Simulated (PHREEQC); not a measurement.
A solution holds 0.0014 mol/kgw NaOH, 0.00029 mol/kgw H4SiO4 and 7.2e-05 mol/kgw (CH3)4NCl, at 25 °C. Closed to the air; pH follows from the charge balance.

Computed with PHREEQC (ion-association model, phreeqc.dat).

**Question.** Give the saturation index SI = log(IAP/K) of Chalcedony (SiO2), SiO2(a) (SiO2), Quartz (SiO2), before anything precipitates. Which could form?

**Answer.** Chalcedony -1.23; SiO2(a) -2.07; Quartz -0.80. All of them are undersaturated. (pH 11.03.)

(CH3)4N+ isn't in the database: it is added as a free cation with an ion size of 4 Å.

A positive SI says that a solid can form, not how fast.
